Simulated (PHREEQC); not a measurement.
PHREEQC input (Pitzer model, pitzer.dat):

```
SOLUTION 1
  temp 25
  units mol/kgw
  pH 7 charge
  Br 0.62
  Li 0.62
  Cl 0.77
  K 0.77
  Si 6.2e-05
END
```

Output (species under 1e-12 mol/kgw left out):

```
Initial solution 1.

-----------------------------Solution composition------------------------------

	Elements           Molality       Moles

	Br                6.200e-01   6.200e-01
	Cl                7.700e-01   7.700e-01
	K                 7.700e-01   7.700e-01
	Li                6.200e-01   6.200e-01
	Si                6.200e-05   6.200e-05

----------------------------Description of solution----------------------------

                                       pH  =   6.635      Charge balance
                                       pe  =   4.000
    Specific Conductance (µS/cm,  25°C)  = 109206
                        Density (g/cm³)  =   1.06750
                               Volume (L)  =   1.04099
                        Activity of water  =   0.952
                 Ionic strength (mol/kgw)  =   1.390e+00
                       Mass of water (kg)  =   1.000e+00
                 Total alkalinity (eq/kg)  =   4.977e-15
                       Temperature (°C)  =  25.00
                  Electrical balance (eq)  =  -1.963e-11
 Percent error, 100*(Cat-|An|)/(Cat+|An|)  =  -0.00
                               Iterations  =  10
                         Gamma iterations  =   4
                      Osmotic coefficient  =   0.98360
                         Density of water  =   0.99704
                                  Total H  = 1.110127e+02
                                  Total O  = 5.550646e+01

----------------------------Distribution of species----------------------------

                                                    MacInnes  MacInnes
                                MacInnes       Log       Log       Log    mole V
   Species          Molality    Activity  Molality  Activity     Gamma  cm³/mol

   H+              2.157e-07   2.315e-07    -6.666    -6.635     0.031      0.00
   OH-             8.819e-08   4.162e-08    -7.055    -7.381    -0.326     -1.51
   H2O             5.551e+01   9.519e-01     1.744    -0.021     0.000     18.07
Br            6.200e-01
   Br-             6.200e-01   3.755e-01    -0.208    -0.425    -0.218     25.57
Cl            7.700e-01
   Cl-             7.700e-01   4.521e-01    -0.114    -0.345    -0.231     19.10
K             7.700e-01
   K+              7.700e-01   5.302e-01    -0.114    -0.276    -0.162     10.04
Li            6.200e-01
   Li+             6.200e-01   6.104e-01    -0.208    -0.214    -0.007     -0.44
Si            6.200e-05
   H4SiO4          6.187e-05   7.593e-05    -4.209    -4.120     0.089     52.08
   H3SiO4-         1.275e-07   4.836e-08    -6.894    -7.315    -0.421     29.06

------------------------------Saturation indices-------------------------------

  Phase               SI** log IAP   log K(298 K,   1 atm)

  Chalcedony       -0.53     -4.08   -3.55  SiO2
  H2O(g)           -1.52     -0.02    1.50  H2O
  Quartz           -0.10     -4.08   -3.98  SiO2
  SiO2(a)          -1.42     -4.08   -2.66  SiO2
  Sylvite          -1.52     -0.62    0.90  KCl

**For a gas, SI = log10(fugacity). Fugacity = pressure * phi / 1 atm.
  For ideal gases, phi = 1.
```

Precipitation was switched off in this run. Complexes and solids missing from the database can't appear. In brines, pH and single-ion activities rest on the MacInnes convention. Rows of some solids may be left out of the saturation table. The pe isn't typed and stays at its default of 4, so the indices of metals, sulfur and redox gases mean little.
